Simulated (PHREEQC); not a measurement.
A solution holds 3.2 mol MgCl2, 0.055 mol MnCl2 and 0.00068 mol H4SiO4 per kg of water, at 25 °C. Closed to the air; pH follows from the charge balance.

Model: Pitzer model, pitzer.dat, run in PHREEQC.

Task: Give the saturation index SI = log(IAP/K) of MgCl2_4H2O (MgCl2:4H2O), Bischofite (MgCl2:6H2O), SiO2(a) (SiO2), before anything precipitates. Which could form?

Result: MgCl2_4H2O -4.12; Bischofite -2.06; SiO2(a) +0.48. Supersaturated: SiO2(a). (pH 4.31.)

In brines, pH and single-ion activities rest on the MacInnes convention.

A positive SI says that a solid can form, not how fast.
